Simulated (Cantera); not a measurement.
Cantera run:

```python
import numpy as np
import cantera as ct

gas_names = [...]  # 151 gases of nasa_gas.yaml made of C, H, N, O, Si
cond_names = """
    C(gr) C6H6(L) C7H8(L) C8H18(L),n-octa H2O(s) H2O(L) Si(cr) Si(L) SiC(b) SiO2(Lqz) SiO2(hqz) SiO2(L)
    Si2N2O(s) Si3N4(a)
""".split()


# ... load() reads the species with a 1 bar reference pressure and builds the phases ...
atoms = {
    'Si': {'Si': 1},
    'NH3': {'N': 1, 'H': 3},
    'CO': {'C': 1, 'O': 1},
}
top_T = {'C(gr)': 4500, 'SiC(b)': 3050, 'Si2N2O(s)': 2100, 'Si3N4(a)': 2400}  # K; cautious upper limits of use, not melting points


# ... equilibrate(T, P, feed) seeds the gas with the atoms and calls Mixture.equilibrate('TP', solver="vcs", rtol=1e-11, max_steps=5000) ...
results = []
feed = {'Si': 1, 'NH3': 11, 'CO': 3.2}  # mol
P = 13332.2  # Pa
for T in [975, 1050, 1125, 1200, 1275, 1350, 1425, 1500, 1575, 1650, 1725, 1800, 1875]:
    mix = equilibrate(T, P, feed)
    results.append((T, P, feed, dict(zip(mix.species_names, mix.species_moles))))

top = {s: max(r[3][s] / sum(r[3][g] for g in gas_names) for r in results) for s in gas_names}
cols = sorted((s for s in top if top[s] > 0.0001), key=lambda s: -top[s])[:7]
seen = [c for c in cond_names if any(r[3].get(c, 0) > 1e-12 for r in results)]
print("log10 of partial pressures in bar; condensed amounts in mol")
print(f"{'T/K':>10s}" + "".join(f"{s[:9]:>10s}" for s in cols + seen))
for T, P, feed, n in results:
    ng = sum(n[g] for g in gas_names)
    print(f"{T:10.4g}" + "".join(f"{np.log10(max(n[s] / ng * P / 1e5, 1e-99)):10.3f}" for s in cols)
          + "".join(f"{n.get(c, 0):10.4g}" for c in seen))
```

Result:

```
log10 of partial pressures in bar; condensed amounts in mol
       T/K        H2        N2        CO       SiO       CH4       H2O         H     C(gr)    SiC(b) SiO2(hqz) Si2N2O(s)
       975    -1.030    -1.495    -2.185   -16.628    -2.961    -3.437    -9.457     1.882         0         1         0
      1050    -1.026    -1.498    -2.168   -14.014    -3.295    -3.935    -8.604     1.934         0         1         0
      1125    -1.025    -1.499    -2.163   -11.744    -3.589    -4.380    -7.865     1.963         0         1         0
      1200    -1.024    -1.500    -2.162    -9.759    -3.849    -4.772    -7.217     1.978         0         1         0
      1275    -1.034    -1.534    -1.938    -8.236    -4.101    -4.905    -6.650     1.127         0    0.4272    0.2864
      1350    -1.042    -1.560    -1.828    -7.219    -4.323    -5.111    -6.144    0.4899         0         0       0.5
      1425    -1.042    -1.560    -1.828    -6.372    -4.507    -5.387    -5.687    0.4895         0         0       0.5
      1500    -1.042    -1.560    -1.828    -5.612    -4.674    -5.634    -5.275    0.4868         0         0    0.4998
      1575    -1.042    -1.561    -1.828    -4.927    -4.824    -5.858    -4.902    0.4817         0         0    0.4989
      1650    -1.042    -1.561    -1.828    -4.305    -4.961    -6.062    -4.563    0.4754         0         0    0.4955
      1725    -1.049    -1.551    -1.812    -3.593    -5.384    -5.951    -4.256         0    0.3343         0    0.3093
      1800    -1.053    -1.546    -1.824    -2.943    -5.788    -5.854    -3.972         0     0.393         0    0.1974
      1875    -1.060    -1.537    -1.847    -2.571    -6.058    -5.886    -3.713         0    0.4913         0         0
```

Method: chemical equilibrium by Gibbs-energy minimisation in Cantera with the NASA 1993 tables (ideal gas, pure condensed phases). Mutual solubility and eutectic melting of coexisting phases are not modelled. The tables hold silica as quartz up to 1696 K and as liquid above; real silica turns to tridymite and cristobalite and melts near 1996 K.
